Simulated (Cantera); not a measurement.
Feed: 1 mol CHF3, 0.11 mol F2, at 2775 °C and 0.100 bar.

Equilibrium computed with Cantera from the NASA thermochemical tables; the gas is ideal and each condensed phase is pure. Candidate condensed phases: C, C6H6, C7H8, C8H18; 95 gas species. Rates play no part.

Base state: F 0.479, HF 0.341, CF2 0.110, CF 0.0611, C3 0.00517, H 0.00160, C 0.000796, CF3 0.000625 (mole fractions); condensed: C(graphite).

Q: What changes in the equilibrium state with this change: temperature from 2775 °C to 750 °C?

A: 
| species | before | after |
|---|---|---|
| HF | 0.341 | 0.643 |
| CF4 | 0.000129 | 0.357 |
| CF3 | 0.000625 | 5.17e-9 |
| F | 0.479 | <1e-9 |
| CF | 0.0611 | <1e-9 |
| CF2 | 0.110 | 2.19e-9 |
| C3 | 0.00517 | <1e-9 |
| H | 0.00160 | <1e-9 |
| C | 0.000796 | <1e-9 |
| C2 | 0.000530 | <1e-9 |
| C5 | 0.000109 | <1e-9 |
| C(graphite), mol | 0.446 | 0.445 |
Gases not in the tables: C2F6 and larger saturated fluorocarbons.
